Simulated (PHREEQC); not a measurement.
Part of a PHREEQC output (ion-association model, phreeqc.dat) (species under 1e-09 mol/kgw left out):

```
Initial solution 1.

-----------------------------Solution composition------------------------------

	Elements           Molality       Moles

	F                 2.000e-01   2.000e-01
	Na                1.000e-01   1.000e-01

----------------------------Description of solution----------------------------

                                       pH  =   3.368      Charge balance
                                       pe  =   4.000
    Specific Conductance (µS/cm,  65°C)  = 15424
                        Density (g/cm³)  =   0.98517
                               Volume (L)  =   1.02135
                        Activity of water  =   0.995
                 Ionic strength (mol/kgw)  =   9.819e-02
                       Mass of water (kg)  =   1.000e+00
                 Total alkalinity (eq/kg)  =  -1.000e-01
                       Temperature (°C)  =  65.00
                  Electrical balance (eq)  =  -3.722e-13
 Percent error, 100*(Cat-|An|)/(Cat+|An|)  =  -0.00
                               Iterations  =   8
                                  Total H  = 1.111124e+02
                                  Total O  = 5.550622e+01

----------------------------Distribution of species----------------------------

                                               Log       Log       Log    mole V
   Species          Molality    Activity  Molality  Activity     Gamma  cm³/mol

   H+              5.260e-04   4.287e-04    -3.279    -3.368    -0.089      0.00
   H2O             5.551e+01   9.953e-01     1.744    -0.002     0.000     18.37
F             2.000e-01
   HF              7.515e-02   7.687e-02    -1.124    -1.114     0.010     13.65
   F-              7.386e-02   5.521e-02    -1.132    -1.258    -0.126     -1.59
   HF2-            2.433e-02   1.865e-02    -1.614    -1.729    -0.115     22.94
   NaF             2.338e-03   2.392e-03    -2.631    -2.621     0.010      8.23
Na            1.000e-01
   Na+             9.766e-02   7.529e-02    -1.010    -1.123    -0.113      0.19
   NaF             2.338e-03   2.392e-03    -2.631    -2.621     0.010      8.23

------------------------------Saturation indices-------------------------------

  Phase               SI** log IAP   log K(338 K,   1 atm)

  H2(g)           -14.90    -18.04   -3.14  H2
  H2O(g)           -0.61     -0.00    0.61  H2O
  O2(g)           -41.85    -44.93   -3.08  O2

**For a gas, SI = log10(fugacity). Fugacity = pressure * phi / 1 atm.
  For ideal gases, phi = 1.
```

### Question
What share of the Na does its main species hold, and what mean charge does dissolved Na carry?

### Answer
Na+ holds 98 % of the Na; over all its species the charge per Na is 0.98.

This is a speciation only: nothing precipitates in the calculation. Away from 25 °C the constants follow the database's enthalpies or fits; those with neither stay at their 25 °C values. Rows of some solids may be left out of the saturation table. The pe isn't typed and stays at its default of 4, so the indices of metals, sulfur and redox gases mean little. The printed conductance leaves out ions that have no diffusion coefficient in the database. Solids whose constants lack an enthalpy keep their 25 °C log K in the table.
